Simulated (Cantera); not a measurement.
Reactions in the system Al-H-N-O

Source: NASA polynomial tables (part measured, part estimated), evaluated in Cantera. Values are per mole of reaction as written; species without (g) are pure solids or liquids, kept so even where they would boil at 1 bar.

8 Al(g) + 3 N2O(g) + 2 NH3(g) ⇌ 8 AlN + 3 H2O(g)

```csv
T (K),ΔH° (kJ),ΔS° (J/K),ΔG° (kJ),log10 K
1600,-5984.0,-1552.3,-3500.2,114.27
1700,-5976.9,-1548.0,-3345.2,102.78
1800,-5969.8,-1544.0,-3190.6,92.59
1900,-5962.7,-1540.1,-3036.4,83.48
2000,-5955.6,-1536.5,-2882.6,75.28
```
